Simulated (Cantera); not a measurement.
Input: 1 mol n-butane, 0.26 mol CO₂, 2.8 mol N₂, equilibrated at 2423.15 K and 18.0 Pa.

Equilibrium computed with Cantera from the NASA thermochemical tables; the gas is ideal and each condensed phase is pure. Candidate condensed phases: C, C₆H₆, C₇H₈, C₈H₁₈, H₂O; 136 gas species. Kinetics and transport are ignored.

Base state: H 0.535, N₂ 0.238, H₂ 0.164, CO 0.0456, HCN 0.0115, CN 0.00194, C₂H₂ (acetylene) 0.00127, HNC 0.00123 (mole fractions); condensed: C(graphite).

What changes in the equilibrium state with this change: n-butane replaced by acetone?


| species | before | after |
|---|---|---|
| H | 0.535 | 0.425 |
| N₂ | 0.238 | 0.294 |
| CO | 0.0456 | 0.163 |
| H₂ | 0.164 | 0.103 |
| HCN | 0.0115 | 0.0101 |
| C₂H₂ (acetylene) | 0.00127 | 0.000798 |
| C₂H | 0.000251 | 0.000199 |
| C₂N₂ | 1.15e-5 | 1.42e-5 |
| C(graphite), mol | 3.51 | 1.57 |
The feed counts by its element totals alone.
